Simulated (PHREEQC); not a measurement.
PHREEQC input (ion-association model, phreeqc.dat):

```
SOLUTION 1
  temp 64
  units mol/kgw
  pH 7 charge
  P 0.062
  Na 0.062
  N(5) 7.1e-05
  C(4) 1 CO2(g) 0
END
```

Output (species under 1e-08 mol/kgw left out):

```
Initial solution 1.

-----------------------------Solution composition------------------------------

	Elements           Molality       Moles

	C(4)              1.546e-02   1.546e-02  Equilibrium with CO2(g)
	N(5)              7.100e-05   7.100e-05
	Na                6.200e-02   6.200e-02
	P                 6.200e-02   6.200e-02

----------------------------Description of solution----------------------------

                                       pH  =   4.364      Charge balance
                                       pe  =   4.000
    Specific Conductance (µS/cm,  64°C)  = 8777
                        Density (g/cm³)  =   0.98656
                               Volume (L)  =   1.02186
                        Activity of water  =   0.998
                 Ionic strength (mol/kgw)  =   6.225e-02
                       Mass of water (kg)  =   1.000e+00
                 Total alkalinity (eq/kg)  =  -7.100e-05
                       Total CO2 (mol/kg)  =   1.546e-02
                       Temperature (°C)  =  64.00
                  Electrical balance (eq)  =  -3.422e-15
 Percent error, 100*(Cat-|An|)/(Cat+|An|)  =  -0.00
                               Iterations  =  13
                                  Total H  = 1.111370e+02
                                  Total O  = 5.578558e+01

----------------------------Distribution of species----------------------------

                                               Log       Log       Log    mole V
   Species          Molality    Activity  Molality  Activity     Gamma  cm³/mol

   H+              5.181e-05   4.325e-05    -4.286    -4.364    -0.078      0.00
   H2O             5.551e+01   9.976e-01     1.744    -0.001     0.000     18.36
C(4)          1.546e-02
   CO2             1.521e-02   1.543e-02    -1.818    -1.812     0.006     36.42
   HCO3-           2.238e-04   1.800e-04    -3.650    -3.745    -0.095     26.17
   (CO2)2          1.208e-05   1.226e-05    -4.918    -4.912     0.006     72.83
   NaHCO3          4.066e-06   4.125e-06    -5.391    -5.385     0.006      1.80
N(5)          7.100e-05
   NO3-            7.100e-05   5.513e-05    -4.149    -4.259    -0.110     31.98
Na            6.200e-02
   Na+             6.199e-02   4.954e-02    -1.208    -1.305    -0.097      0.09
   NaHPO4-         1.031e-05   8.294e-06    -4.987    -5.081    -0.095     39.42
   NaHCO3          4.066e-06   4.125e-06    -5.391    -5.385     0.006      1.80
P             6.200e-02
   H2PO4-          6.131e-02   4.931e-02    -1.212    -1.307    -0.095     32.43
   H3PO4           4.670e-04   4.737e-04    -3.331    -3.325     0.006     48.76
   HPO4-2          2.096e-04   8.587e-05    -3.679    -4.066    -0.388      5.52
   NaHPO4-         1.031e-05   8.294e-06    -4.987    -5.081    -0.095     39.42

------------------------------Saturation indices-------------------------------

  Phase               SI** log IAP   log K(337 K,   1 atm)

  CO2(g)           -0.00     -1.81   -1.81  CO2	 Pressure   1.0 atm, phi 0.996
  H2(g)           -16.89    -20.03   -3.14  H2
  H2O(g)           -0.63     -0.00    0.63  H2O
  O2(g)           -38.12    -41.20   -3.08  O2

**For a gas, SI = log10(fugacity). Fugacity = pressure * phi / 1 atm.
  For ideal gases, phi = 1.
```

Precipitation was switched off in this run. At this temperature some constants are extrapolated from 25 °C, and those without enthalpy data are left unchanged. Rows of some solids may be left out of the saturation table. The pe isn't typed and stays at its default of 4, so the indices of metals, sulfur and redox gases mean little. Solids whose constants lack an enthalpy keep their 25 °C log K in the table.
